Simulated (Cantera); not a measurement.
What does this Cantera script print?

```python
import numpy as np
import cantera as ct

gas_names = """
    HCL H2 TiCL4
""".split()
cond_names = """
    TiCL2(s)
""".split()


# ... load() reads the species with a 1 bar reference pressure and builds the phases ...
species = {s.name: s for s in load("nasa_gas.yaml", gas_names) + load("nasa_condensed.yaml", cond_names)}
# Each term lists the table entries of one substance; the one whose range holds T is used.
reactions = {
    'TiCl2 + 2 HCl(g) = H2(g) + TiCl4(g)':
        [(-1, ['TiCL2(s)']), (-2, ['HCL']), (1, ['H2']), (1, ['TiCL4'])],
}


def pick(names, T):
    return next(species[n] for n in names if species[n].thermo.min_temp <= T <= species[n].thermo.max_temp)


results = []
for label, terms in reactions.items():
    print(label)
    print("     T/K   dH/kJ  dS/(J/K)   dG/kJ   log10 K")
    for T in [675, 825, 975, 1125, 1275]:
        used = [(nu, pick(names, T)) for nu, names in terms]
        dH = sum(nu * s.thermo.h(T) for nu, s in used) / 1e6
        dS = sum(nu * s.thermo.s(T) for nu, s in used) / 1e3
        dG = dH - T * dS / 1e3
        logK = -dG * 1e6 / (ct.gas_constant * T * np.log(10))
        results.append((label, T, dH, dS, dG, logK, [s.name for _, s in used]))
        print(f"{T:8g} {dH:8.1f} {dS:8.1f} {dG:8.1f} {logK:8.2f}")
```

It prints:

```
TiCl2 + 2 HCl(g) = H2(g) + TiCl4(g)
     T/K   dH/kJ  dS/(J/K)   dG/kJ   log10 K
     675    -64.2     22.0    -79.1     6.12
     825    -65.2     20.7    -82.3     5.21
     975    -66.7     19.1    -85.3     4.57
    1125    -68.7     17.2    -88.0     4.09
    1275    -71.2     15.1    -90.5     3.71
```

Cantera with NASA thermochemical tables; ideal gases at 1 bar, condensed phases pure. Condensed species are held in their standard states even where they would react or evaporate.
